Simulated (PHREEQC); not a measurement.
PHREEQC input (ion-association model, phreeqc.dat):

```
SOLUTION_MASTER_SPECIES
  Tma  Tma+  0  Tma  74.145  # tetramethylammonium, taken as a free cation
SOLUTION_SPECIES
  Tma+ = Tma+
    -log_k 0
    -gamma 4.0 0
SOLUTION 1
  temp 70
  units mol/kgw
  pH 7 charge
  F 0.43125
  Tma 0.00025
  Si 0.056
END
```

Output:

```
Initial solution 1.

-----------------------------Solution composition------------------------------

	Elements           Molality       Moles

	F                 4.313e-01   4.313e-01
	Si                5.600e-02   5.600e-02
	Tma               2.500e-04   2.500e-04

----------------------------Description of solution----------------------------

                                       pH  =   1.052      Charge balance
                                       pe  =   4.000
    Specific Conductance (µS/cm,  70°C)  = 68088
                        Density (g/cm³)  =   0.98387
                               Volume (L)  =   1.02655
                        Activity of water  =   0.996
                 Ionic strength (mol/kgw)  =   1.686e-01
                       Mass of water (kg)  =   1.000e+00
                 Total alkalinity (eq/kg)  =  -4.310e-01
                       Temperature (°C)  =  70.00
                  Electrical balance (eq)  =  -1.062e-12
 Percent error, 100*(Cat-|An|)/(Cat+|An|)  =  -0.00
                               Iterations  =  10
                                  Total H  = 1.112195e+02
                                  Total O  = 5.550624e+01

----------------------------Distribution of species----------------------------

                                               Log       Log       Log    mole V
   Species          Molality    Activity  Molality  Activity     Gamma  cm³/mol

   H+              1.124e-01   8.880e-02    -0.949    -1.052    -0.102      0.00
   OH-             2.585e-12   1.811e-12   -11.588   -11.742    -0.154     -3.51
   H2O             5.551e+01   9.955e-01     1.744    -0.002     0.000     18.43
F             4.313e-01
   HF              9.449e-02   9.823e-02    -1.025    -1.008     0.017     13.74
   SiF6-2          5.599e-02   1.607e-02    -1.252    -1.794    -0.542     44.70
   F-              4.385e-04   3.073e-04    -3.358    -3.512    -0.154     -1.64
   HF2-            1.799e-04   1.321e-04    -3.745    -3.879    -0.134     23.03
H(0)          7.277e-14
   H2              3.638e-14   3.782e-14   -13.439   -13.422     0.017     28.58
O(0)          0.000e+00
   O2              0.000e+00   0.000e+00   -52.938   -52.921     0.017     32.79
Si            5.600e-02
   SiF6-2          5.599e-02   1.607e-02    -1.252    -1.794    -0.542     44.70
   H4SiO4          7.006e-06   7.284e-06    -5.155    -5.138     0.017     49.70
   H3SiO4-         5.600e-14   3.986e-14   -13.252   -13.399    -0.148     28.25
   H2SiO4-2        9.682e-25   2.890e-25   -24.014   -24.539    -0.525     (0)
Tma           2.500e-04
   Tma+            2.500e-04   1.780e-04    -3.602    -3.750    -0.148     (0)

------------------------------Saturation indices-------------------------------

  Phase               SI** log IAP   log K(343 K,   1 atm)

  Chalcedony       -2.04     -5.13   -3.10  SiO2
  H2(g)           -10.29    -13.42   -3.14  H2
  H2O(g)           -0.52     -0.00    0.51  H2O
  O2(g)           -49.83    -52.92   -3.09  O2
  Quartz           -1.73     -5.13   -3.40  SiO2
  SiO2(a)          -2.74     -5.13   -2.39  SiO2

**For a gas, SI = log10(fugacity). Fugacity = pressure * phi / 1 atm.
  For ideal gases, phi = 1.
```

Precipitation was switched off in this run. Species that the database lacks are ignored. (CH3)4N+ isn't in the database: it is added as a free cation with an ion size of 4 Å. At this temperature some constants are extrapolated from 25 °C, and those without enthalpy data are left unchanged. SiF6-2 is the database's only silicon fluoride. Rows of some solids may be left out of the saturation table. The pe isn't typed and stays at its default of 4, so the indices of metals, sulfur and redox gases mean little. The printed conductance leaves out ions that have no diffusion coefficient in the database. Solids whose constants lack an enthalpy keep their 25 °C log K in the table.
